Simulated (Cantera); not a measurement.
Input: 1 mol AlCl3, 1.2 mol N2O, a varied amount of H2, equilibrated at 42000 Pa.

Method: chemical equilibrium by Gibbs-energy minimisation in Cantera with the NASA 1993 tables (ideal gas, pure condensed phases). Candidate condensed phases: Al, AlCl3, AlN, Al2O3, H2O, NH4Cl; 45 gas species. Mutual solubility and eutectic melting of coexisting phases are not modelled. The tables' values for AlCl2 are old estimates. Condensed phases not in the tables: AlOCl. Kinetics and transport are ignored.

Task: What condenses at these points (T in °C, n(H2) in mol): (750, 43); (950, 81); (700, 62); (1000, 53); (950, 120)?

Result: 
| T (°C) | n(H2) in mol | condensed phases | Al condensed (%) |
|---|---|---|---|
| 750 | 43 | Al2O3 | 80.0 |
| 950 | 81 | Al2O3 | 80.0 |
| 700 | 62 | Al2O3 | 80.0 |
| 1000 | 53 | Al2O3 | 80.0 |
| 950 | 120 | AlN + Al2O3 | 83.7 |
